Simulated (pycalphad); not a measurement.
An equivalent pycalphad script:

```python
from pycalphad import Database, equilibrium, calculate, variables as v
import numpy as np
db = Database('COST507.tdb')
comps = ['AL', 'N', 'VA']
phases = ['ALN', 'FCC_A1', 'GAS', 'LIQUID']
eq = equilibrium(db, comps, phases, {v.X('N'): 0.1545, v.T: np.arange(1850, 499, -25), v.P: 101325, v.N: 1}, output=['HM', 'SM'])
```

CALPHAD calculation (pycalphad, COST 507 light-alloy database (1999)), 1 atm. The database dates from 1999; later assessments differ in places, in temperatures and in the compounds included. Phase fractions are per mole of atoms. Diffusion is slow at the low end, where real alloys seldom reach equilibrium.

Results at three of the temperatures:

```
T = 1400.00 K, P = 101325 Pa, N = 1 mol of atoms
G = -111590 J/mol, H = -11245 J/mol, S = 71.68 J/(mol K)  (SER reference)
chemical potentials (J/mol): Al -74389, N -315174
phase             fraction      x(Al)       x(N)
LIQUID              0.6919     0.9994    0.00064
ALN                 0.3081     0.5000     0.5000
```

```
T = 1300.00 K, P = 101325 Pa, N = 1 mol of atoms
G = -104531 J/mol, H = -14206 J/mol, S = 69.48 J/(mol K)  (SER reference)
chemical potentials (J/mol): Al -66073, N -314995
phase             fraction      x(Al)       x(N)
LIQUID              0.6918     0.9994   0.000553
ALN                 0.3082     0.5000     0.5000
```

```
T = 625.00 K, P = 101325 Pa, N = 1 mol of atoms
G = -66456 J/mol, H = -41172 J/mol, S = 40.45 J/(mol K)  (SER reference)
chemical potentials (J/mol): Al -21169, N -314288
phase             fraction      x(Al)       x(N)
FCC_A1              0.6910     1.0000      1e-14
ALN                 0.3090     0.5000     0.5000
```

Changes of the phase set, refined by bisection:

```
T (°C)  phases above  phases below
------  ------------  ------------
660.2   ALN + liquid     ALN + fcc
```

Database names, with the compositions (at.%) that they take in these runs: ALN: Al 50 N 50. FCC_A1 is fcc.
